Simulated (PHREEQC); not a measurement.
Part of a PHREEQC output (ion-association model, wateq4f.dat) (species under 1e-09 mol/kgw left out):

```
Initial solution 1.

-----------------------------Solution composition------------------------------

	Elements           Molality       Moles

	C(4)              1.077e-05   1.077e-05  Equilibrium with CO2(g)
	Cl                4.200e-03   4.200e-03
	Cu(2)             2.100e-03   2.100e-03
	N(5)              5.300e-04   5.300e-04
	Na                1.640e-04   1.640e-04
	S(6)              8.200e-05   8.200e-05

----------------------------Description of solution----------------------------

                                       pH  =   3.312      Charge balance
                                       pe  =   4.000
                        Activity of water  =   1.000
                 Ionic strength (mol/kgw)  =   6.982e-03
                       Mass of water (kg)  =   1.000e+00
                 Total alkalinity (eq/kg)  =  -5.300e-04
                       Total CO2 (mol/kg)  =   1.077e-05
                       Temperature (°C)  =  25.00
                  Electrical balance (eq)  =   5.770e-16
 Percent error, 100*(Cat-|An|)/(Cat+|An|)  =   0.00
                               Iterations  =  18
                                  Total H  = 1.110130e+02
                                  Total O  = 5.550816e+01

----------------------------Distribution of species----------------------------

                                               Log       Log       Log    mole V
   Species          Molality    Activity  Molality  Activity     Gamma  cm³/mol

   H+              5.277e-04   4.877e-04    -3.278    -3.312    -0.034      0.00
   H2O             5.551e+01   9.999e-01     1.744    -0.000     0.000     18.07
C(4)          1.077e-05
   CO2             1.075e-05   1.077e-05    -4.969    -4.968     0.001     (0)
   HCO3-           1.069e-08   9.817e-09    -7.971    -8.008    -0.037     (0)
   CuHCO3+         7.938e-09   7.268e-09    -8.100    -8.139    -0.038     (0)
Cl            4.200e-03
   Cl-             4.183e-03   3.826e-03    -2.378    -2.417    -0.039     (0)
   CuCl+           1.662e-05   1.521e-05    -4.779    -4.818    -0.038     (0)
   CuCl2           3.121e-08   3.126e-08    -7.506    -7.505     0.001     (0)
Cu(2)         2.100e-03
   Cu+2            2.069e-03   1.477e-03    -2.684    -2.831    -0.146     (0)
   CuCl+           1.662e-05   1.521e-05    -4.779    -4.818    -0.038     (0)
   CuSO4           1.398e-05   1.400e-05    -4.855    -4.854     0.001     (0)
   CuOH+           3.309e-08   3.029e-08    -7.480    -7.519    -0.038     (0)
   CuCl2           3.121e-08   3.126e-08    -7.506    -7.505     0.001     (0)
   CuHCO3+         7.938e-09   7.268e-09    -8.100    -8.139    -0.038     (0)
N(5)          5.300e-04
   NO3-            5.300e-04   4.841e-04    -3.276    -3.315    -0.039     (0)
Na            1.640e-04
   Na+             1.640e-04   1.503e-04    -3.785    -3.823    -0.038     (0)
   NaSO4-          3.807e-08   3.495e-08    -7.419    -7.457    -0.037     (0)
S(6)          8.200e-05
   SO4-2           6.558e-05   4.641e-05    -4.183    -4.333    -0.150     (0)
   CuSO4           1.398e-05   1.400e-05    -4.855    -4.854     0.001     (0)
   HSO4-           2.402e-06   2.201e-06    -5.619    -5.657    -0.038     (0)
   NaSO4-          3.807e-08   3.495e-08    -7.419    -7.457    -0.037     (0)

------------------------------Saturation indices-------------------------------

  Phase               SI** log IAP   log K(298 K,   1 atm)

  Antlerite        -7.87      0.42    8.29  Cu3(OH)4SO4
  Atacamite        -5.48      1.86    7.34  Cu2(OH)3Cl
  Azurite         -15.01    -11.26    3.75  Cu3(OH)2(CO3)2
  Brochantite     -11.12      4.22   15.34  Cu4(OH)6SO4
  Chalcanthite     -4.52     -7.16   -2.64  CuSO4:5H2O
  CO2(g)           -3.50     -4.97   -1.47  CO2
  Cu(OH)2          -4.85      3.79    8.64  Cu(OH)2
  Cu2(OH)3NO3      -8.28      0.96    9.24  Cu2(OH)3NO3
  CuCO3            -8.23    -17.86   -9.63  CuCO3
  CuOCuSO4        -14.90     -3.37   11.53  CuO:CuSO4
  CuSO4           -10.17     -7.16    3.01  CuSO4
  H2(g)           -14.62    -17.77   -3.15  H2
  H2O(g)           -1.51     -0.00    1.51  H2O
  Halite           -7.82     -6.24    1.58  NaCl
  Langite         -12.57      4.22   16.79  Cu4(OH)6SO4:H2O
  Malachite        -8.88     -3.73    5.15  Cu2(OH)2CO3
  Melanothallite  -11.40     -7.67    3.73  CuCl2
  Mirabilite      -10.87    -11.98   -1.11  Na2SO4:10H2O
  Nahcolite       -11.28    -11.83   -0.55  NaHCO3
  Natron          -21.36    -22.67   -1.31  Na2CO3:10H2O
  O2(g)           -53.94    -56.83   -2.89  O2
  Tenorite         -3.83      3.79    7.62  CuO
  Thenardite      -11.80    -11.98   -0.18  Na2SO4
  Thermonatrite   -22.80    -22.67    0.12  Na2CO3:H2O
  Trona           -33.71    -34.50   -0.80  NaHCO3:Na2CO3:2H2O

**For a gas, SI = log10(fugacity). Fugacity = pressure * phi / 1 atm.
  For ideal gases, phi = 1.
```

Question: What share of the S does its main species hold, and what mean charge does dissolved S carry?

Answer: SO4-2 holds 80 % of the S; over all its species the charge per S is -1.63.

Precipitation was switched off in this run. Rows of some solids may be left out of the saturation table. The pe isn't typed and stays at its default of 4, so the indices of metals, sulfur and redox gases mean little.
